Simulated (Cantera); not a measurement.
Cantera run:

```python
import numpy as np
import cantera as ct

gas_names = """
    Cu CuF CuF2 CuO Cu2 F FO FO2 F2 F2O H HF HOF HO2 H2 H2F2 H2O H2O2 H3F3 H4F4 H5F5 H6F6 H7F7 O OH O2
    O3
""".split()
cond_names = """
    Cu(cr) Cu(L) CuF2(s) CuF2(L) CuO(s) CuO2H2(s) Cu2O(s) Cu2O(L) H2O(s) H2O(L)
""".split()


# ... load() reads the species with a 1 bar reference pressure and builds the phases ...
atoms = {
    'CuO': {'Cu': 1, 'O': 1},
    'HF': {'H': 1, 'F': 1},
}
top_T = {'CuO(s)': 1390}  # K; cautious upper limits of use, not melting points


# ... equilibrate(T, P, feed) seeds the gas with the atoms and calls Mixture.equilibrate('TP', solver="vcs", rtol=1e-11, max_steps=5000) ...
results = []
P = 5400  # Pa
for T in [873, 973, 1073, 1173, 1273, 1373, 1473, 1573, 1673, 1773]:
    for m in [5.4, 8.2, 11, 14, 16, 19, 22, 25, 27, 30, 33, 35]:
        feed = {'CuO': 1, 'HF': m}  # mol
        mix = equilibrate(T, P, feed)
        results.append((T, P, feed, dict(zip(mix.species_names, mix.species_moles))))

for T, P, feed, n in results:
    print(f"{T:7g} {feed['HF']:10.4g}  " + (" + ".join(c for c in cond_names if n.get(c, 0) > 1e-12) or "gas only"))
```

Result:

```
    873        5.4  CuF2(s) + CuO(s) + Cu2O(s)
    873        8.2  CuF2(s) + CuO(s) + Cu2O(s)
    873         11  CuF2(s) + CuO(s) + Cu2O(s)
    873         14  CuF2(s) + CuO(s) + Cu2O(s)
    873         16  CuF2(s) + CuO(s) + Cu2O(s)
    873         19  CuF2(s) + CuO(s) + Cu2O(s)
    873         22  CuF2(s) + CuO(s) + Cu2O(s)
    873         25  CuF2(s) + CuO(s) + Cu2O(s)
    873         27  CuF2(s) + CuO(s) + Cu2O(s)
    873         30  CuF2(s) + CuO(s) + Cu2O(s)
    873         33  CuF2(s) + CuO(s) + Cu2O(s)
    873         35  CuF2(s) + CuO(s) + Cu2O(s)
    973        5.4  CuF2(s) + CuO(s) + Cu2O(s)
    973        8.2  CuF2(s) + CuO(s) + Cu2O(s)
    973         11  CuF2(s) + CuO(s) + Cu2O(s)
    973         14  CuF2(s) + CuO(s) + Cu2O(s)
    973         16  CuF2(s) + CuO(s) + Cu2O(s)
    973         19  CuF2(s) + CuO(s) + Cu2O(s)
    973         22  CuF2(s) + CuO(s) + Cu2O(s)
    973         25  CuF2(s) + CuO(s) + Cu2O(s)
    973         27  CuF2(s) + CuO(s) + Cu2O(s)
    973         30  CuF2(s) + CuO(s) + Cu2O(s)
    973         33  CuF2(s) + CuO(s) + Cu2O(s)
    973         35  CuF2(s) + CuO(s) + Cu2O(s)
   1073        5.4  CuO(s) + Cu2O(s)
   1073        8.2  CuO(s) + Cu2O(s)
   1073         11  CuO(s) + Cu2O(s)
   1073         14  Cu2O(s)
   1073         16  Cu2O(s)
   1073         19  Cu2O(s)
   1073         22  Cu2O(s)
   1073         25  Cu2O(s)
   1073         27  Cu2O(s)
   1073         30  Cu2O(s)
   1073         33  Cu2O(s)
   1073         35  Cu2O(s)
   1173        5.4  Cu2O(s)
   1173        8.2  Cu2O(s)
   1173         11  Cu2O(s)
   1173         14  Cu2O(s)
   1173         16  Cu2O(s)
   1173         19  Cu2O(s)
   1173         22  Cu2O(s)
   1173         25  Cu2O(s)
   1173         27  Cu2O(s)
   1173         30  Cu2O(s)
   1173         33  Cu2O(s)
   1173         35  Cu2O(s)
   1273        5.4  Cu2O(s)
   1273        8.2  Cu2O(s)
   1273         11  Cu2O(s)
   1273         14  Cu2O(s)
   1273         16  Cu2O(s)
   1273         19  Cu2O(s)
   1273         22  Cu2O(s)
   1273         25  Cu2O(s)
   1273         27  Cu2O(s)
   1273         30  Cu2O(s)
   1273         33  Cu2O(s)
   1273         35  Cu2O(s)
   1373        5.4  Cu2O(s)
   1373        8.2  Cu2O(s)
   1373         11  Cu2O(s)
   1373         14  Cu2O(s)
   1373         16  Cu2O(s)
   1373         19  Cu2O(s)
   1373         22  Cu2O(s)
   1373         25  Cu2O(s)
   1373         27  Cu2O(s)
   1373         30  Cu2O(s)
   1373         33  Cu2O(s)
   1373         35  Cu2O(s)
   1473        5.4  Cu2O(s)
   1473        8.2  Cu2O(s)
   1473         11  Cu2O(s)
   1473         14  Cu2O(s)
   1473         16  Cu2O(s)
   1473         19  Cu2O(s)
   1473         22  Cu2O(s)
   1473         25  Cu2O(s)
   1473         27  Cu2O(s)
   1473         30  Cu2O(s)
   1473         33  Cu2O(s)
   1473         35  Cu2O(s)
   1573        5.4  Cu2O(L)
   1573        8.2  Cu2O(L)
   1573         11  Cu2O(L)
   1573         14  Cu2O(L)
   1573         16  Cu2O(L)
   1573         19  Cu2O(L)
   1573         22  gas only
   1573         25  gas only
   1573         27  gas only
   1573         30  gas only
   1573         33  gas only
   1573         35  gas only
   1673        5.4  Cu2O(L)
   1673        8.2  Cu2O(L)
   1673         11  Cu2O(L)
   1673         14  gas only
   1673         16  gas only
   1673         19  gas only
   1673         22  gas only
   1673         25  gas only
   1673         27  gas only
   1673         30  gas only
   1673         33  gas only
   1673         35  gas only
   1773        5.4  Cu(L) + Cu2O(L)
   1773        8.2  gas only
   1773         11  gas only
   1773         14  gas only
   1773         16  gas only
   1773         19  gas only
   1773         22  gas only
   1773         25  gas only
   1773         27  gas only
   1773         30  gas only
   1773         33  gas only
   1773         35  gas only
```

These are equilibrium values from Cantera (NASA tables, ideal gas, pure condensed phases), not measurements of a reactor. Each liquid is taken as pure. Mutual solubility and eutectic melting of coexisting phases are not modelled.
